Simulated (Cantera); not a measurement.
Input (Python, Cantera) and output of one run.

```python
import numpy as np
import cantera as ct

gas_names = """
    NF3 N2O F2 O3
""".split()
cond_names = """
    SrO(s) SrO(L) SrF2(s) SrF2(L) Sr(a) Sr(b) Sr(L)
""".split()


# ... load() reads the species with a 1 bar reference pressure and builds the phases ...
species = {s.name: s for s in load("nasa_gas.yaml", gas_names) + load("nasa_condensed.yaml", cond_names)}
# Each term lists the table entries of one substance; the one whose range holds T is used.
reactions = {
    'SrO + 2 NF3(g) = N2O(g) + SrF2 + 2 F2(g)':
        [(-1, ['SrO(s)', 'SrO(L)']), (-2, ['NF3']), (1, ['N2O']), (1, ['SrF2(s)', 'SrF2(L)']), (2, ['F2'])],
    '3 SrO = 3 Sr + O3(g)':
        [(-3, ['SrO(s)', 'SrO(L)']), (3, ['Sr(a)', 'Sr(b)', 'Sr(L)']), (1, ['O3'])],
}


def pick(names, T):
    return next(species[n] for n in names if species[n].thermo.min_temp <= T <= species[n].thermo.max_temp)


results = []
for label, terms in reactions.items():
    print(label)
    print("     T/K   dH/kJ  dS/(J/K)   dG/kJ   log10 K")
    for T in [1575, 1650, 1725, 1800, 1875, 1950]:
        used = [(nu, pick(names, T)) for nu, names in terms]
        dH = sum(nu * s.thermo.h(T) for nu, s in used) / 1e6
        dS = sum(nu * s.thermo.s(T) for nu, s in used) / 1e3
        dG = dH - T * dS / 1e3
        logK = -dG * 1e6 / (ct.gas_constant * T * np.log(10))
        results.append((label, T, dH, dS, dG, logK, [s.name for _, s in used]))
        print(f"{T:8g} {dH:8.1f} {dS:8.1f} {dG:8.1f} {logK:8.2f}")
```

It prints:

```
SrO + 2 NF3(g) = N2O(g) + SrF2 + 2 F2(g)
     T/K   dH/kJ  dS/(J/K)   dG/kJ   log10 K
    1575   -264.9    145.7   -494.5    16.40
    1650   -261.5    147.9   -505.5    16.00
    1725   -259.0    149.4   -516.7    15.64
    1800   -228.6    166.8   -528.7    15.34
    1875   -228.3    166.9   -541.2    15.08
    1950   -228.0    167.1   -553.8    14.83
3 SrO = 3 Sr + O3(g)
     T/K   dH/kJ  dS/(J/K)   dG/kJ   log10 K
    1575   1926.9    238.0   1552.1   -51.47
    1650   1926.1    237.5   1534.2   -48.57
    1725   1925.3    237.1   1516.4   -45.92
    1800   1924.6    236.6   1498.7   -43.49
    1875   1923.8    236.2   1480.9   -41.26
    1950   1923.0    235.8   1463.2   -39.19
```

Source: NASA polynomial tables (part measured, part estimated), evaluated in Cantera. Condensed species are held in their standard states even where they would react or evaporate.
